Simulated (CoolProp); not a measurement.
The fluid at 298.15 K and 15 MPa is throttled through a valve to 4.54 MPa with no heat exchange. The same conditions are run with several fluids, on thermodynamics alone (safety and materials aside).

Model: reference Helmholtz-energy equation of state of each fluid (R1234ze(E): Thol 2016; acetone: Lemmon 2006; R365MFC: Lemmon 2016; R113: Marx 1992; isobutene: Lemmon 2005), in CoolProp.

Q: Rank R1234ze(E), acetone, R365MFC, R113, isobutene by temperature change (K), highest first.

A: R113 (+4.3), acetone (+3.7), isobutene (+3.4), R365MFC (+3.3), R1234ze(E) (+2.0)

```tsv
fluid	final density (kg/m³)
R1234ze(E)	1180
acetone	785
R365MFC	1260
R113	1570
isobutene	592
```
